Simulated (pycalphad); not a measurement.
Source of the numbers: pycalphad with the COST 507 light-alloy database (1999); pressure 1 atm. These are 1990s assessments: newer ones move some temperatures and phases. Diffusion is slow at the low end, where real alloys seldom reach equilibrium.

## Si-68.59Zr (wt.%): equilibrium cooling sequence

```
T (K)    phases above   phases below
------  -------------  -------------
2429.9         liquid  liquid + SIZR
1900.3  liquid + SIZR   SI2ZR + SIZR
```

Changes were sought between steps of 75 K, so a narrower field can be missed.

Database names, with the compositions (at.%) that they take in these runs: SIZR: Si 50 Zr 50; SI2ZR: Si 67 Zr 33.
